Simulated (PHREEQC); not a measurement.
0.34 g of hydrous ferric oxide (600 m²/g; 0.2 weak and 0.005 strong sites per Fe, Dzombak-Morel constants, diffuse double layer) in 1 kg of water with 0.3 mol/kgw of an inert sodium salt and 1.3e-06 mol Ag2SO4 and 0.00039 mol CdCl2, at 25 °C; the pH is set by adding NaOH or the inert anion's acid. O2 is buffered at 0.21 atm. No CO2 enters from the air. Precipitation was switched off in this run.

All values are PHREEQC results (ion-association model, wateq4f.dat), not measurements.

Task: Predict S sorbed (%), Ag sorbed (%), Cd sorbed (%) at pH = 5, 6.5, 7, 8.

Result: 
```json
[
 {"pH": "5", "S sorbed (%)": "73.6", "Ag sorbed (%)": "0.4", "Cd sorbed (%)": "0.5"},
 {"pH": "6.5", "S sorbed (%)": "11.3", "Ag sorbed (%)": "1.0", "Cd sorbed (%)": "8.5"},
 {"pH": "7", "S sorbed (%)": "3.9", "Ag sorbed (%)": "1.6", "Cd sorbed (%)": "22.6"},
 {"pH": "8", "S sorbed (%)": "0.8", "Ag sorbed (%)": "7.0", "Cd sorbed (%)": "71.4"}
]
```

Along this series the solution becomes supersaturated in solids that the run did not let form, among them Cd(OH)2, Cerargyrite. Species that the database lacks are ignored.
